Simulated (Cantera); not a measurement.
Reactions in the system Cl-H-N-Ti

Standard-state values (1 bar) from the NASA 1993 polynomials, evaluated with Cantera. Values are per mole of reaction as written; species without (g) are pure solids or liquids, kept so even where they would boil at 1 bar.

2 NH₄Cl + 2 TiCl₃(g) → 2 TiCl₄ + 2 NH₃(g) + H₂(g)

| T (K) | ΔH° (kJ) | ΔS° (J/K) | ΔG° (kJ) | log10 K |
|---|---|---|---|---|
| 400 | 12.9 | 213.3 | -72.4 | 9.45 |
| 410 | 13.3 | 214.1 | -74.5 | 9.49 |
| 420 | 13.6 | 214.8 | -76.6 | 9.53 |
| 430 | 13.9 | 215.5 | -78.8 | 9.57 |
| 440 | 14.1 | 216.1 | -80.9 | 9.61 |
| 450 | 14.3 | 216.6 | -83.1 | 9.65 |
| 460 | 6.7 | 200.0 | -85.2 | 9.68 |
| 470 | 7.4 | 201.4 | -87.2 | 9.70 |
| 480 | 8.1 | 202.9 | -89.3 | 9.71 |
| 490 | 8.8 | 204.2 | -91.3 | 9.73 |
